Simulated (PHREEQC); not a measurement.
PHREEQC input (ion-association model, wateq4f.dat):

```
SOLUTION 1
  temp 36
  units mol/kgw
  pH 7 charge
  Cl 0.032
  Cu(2) 0.016
  N(5) 0.11
END
```

Output:

```
Initial solution 1.

-----------------------------Solution composition------------------------------

	Elements           Molality       Moles

	Cl                3.200e-02   3.200e-02
	Cu(2)             1.600e-02   1.600e-02
	N(5)              1.100e-01   1.100e-01

----------------------------Description of solution----------------------------

                                       pH  =   1.053      Charge balance
                                       pe  =   4.000
                        Activity of water  =   0.995
                 Ionic strength (mol/kgw)  =   1.565e-01
                       Mass of water (kg)  =   1.000e+00
                 Total alkalinity (eq/kg)  =  -1.100e-01
                       Temperature (°C)  =  36.00
                  Electrical balance (eq)  =   3.669e-11
 Percent error, 100*(Cat-|An|)/(Cat+|An|)  =   0.00
                               Iterations  =   9
                                  Total H  = 1.111224e+02
                                  Total O  = 5.583622e+01

----------------------------Distribution of species----------------------------

                                               Log       Log       Log    mole V
   Species          Molality    Activity  Molality  Activity     Gamma  cm³/mol

   H+              1.100e-01   8.848e-02    -0.959    -1.053    -0.095      0.00
   OH-             3.423e-13   2.473e-13   -12.466   -12.607    -0.141     (0)
   H2O             5.551e+01   9.955e-01     1.744    -0.002     0.000     18.13
Cl            3.200e-02
   Cl-             3.125e-02   2.270e-02    -1.505    -1.644    -0.139     (0)
   CuCl+           7.390e-04   5.414e-04    -3.131    -3.266    -0.135     (0)
   CuCl2           7.139e-06   7.401e-06    -5.146    -5.131     0.016     (0)
   CuCl3-          9.818e-10   7.192e-10    -9.008    -9.143    -0.135     (0)
   CuCl4-2         3.291e-13   1.046e-13   -12.483   -12.981    -0.498     (0)
Cu(2)         1.600e-02
   Cu+2            1.525e-02   5.272e-03    -1.817    -2.278    -0.461     (0)
   CuCl+           7.390e-04   5.414e-04    -3.131    -3.266    -0.135     (0)
   CuCl2           7.139e-06   7.401e-06    -5.146    -5.131     0.016     (0)
   CuCl3-          9.818e-10   7.192e-10    -9.008    -9.143    -0.135     (0)
   CuOH+           8.097e-10   5.932e-10    -9.092    -9.227    -0.135     (0)
   Cu2(OH)2+2      1.371e-12   4.414e-13   -11.863   -12.355    -0.492     (0)
   CuCl4-2         3.291e-13   1.046e-13   -12.483   -12.981    -0.498     (0)
   Cu(OH)2         1.345e-14   1.394e-14   -13.871   -13.856     0.016     (0)
   Cu(OH)3-        1.255e-26   9.453e-27   -25.901   -26.024    -0.123     (0)
   Cu(OH)4-2       6.590e-38   2.122e-38   -37.181   -37.673    -0.492     (0)
H(0)          9.619e-14
   H2              4.810e-14   4.986e-14   -13.318   -13.302     0.016     (0)
N(5)          1.100e-01
   NO3-            1.100e-01   7.826e-02    -0.959    -1.106    -0.148     (0)
O(0)          0.000e+00
   O2              0.000e+00   0.000e+00   -62.371   -62.356     0.016     (0)

------------------------------Saturation indices-------------------------------

  Phase               SI** log IAP   log K(309 K,   1 atm)

  Atacamite        -9.90     -3.05    6.85  Cu2(OH)3Cl
  Cu(OH)2          -8.42     -0.18    8.24  Cu(OH)2
  Cu2(OH)3NO3     -11.30     -2.51    8.79  Cu2(OH)3NO3
  H2(g)           -10.11    -13.30   -3.20  H2
  H2O(g)           -1.24     -0.00    1.24  H2O
  Melanothallite   -8.97     -5.57    3.41  CuCl2
  O2(g)           -59.39    -62.36   -2.96  O2
  Tenorite         -7.40     -0.17    7.22  CuO

**For a gas, SI = log10(fugacity). Fugacity = pressure * phi / 1 atm.
  For ideal gases, phi = 1.
```

This is a speciation only: nothing precipitates in the calculation. Species that the database lacks are ignored. Away from 25 °C the constants follow the database's enthalpies or fits; those with neither stay at their 25 °C values. Rows of some solids may be left out of the saturation table. The pe isn't typed and stays at its default of 4, so the indices of metals, sulfur and redox gases mean little. Solids whose constants lack an enthalpy keep their 25 °C log K in the table.
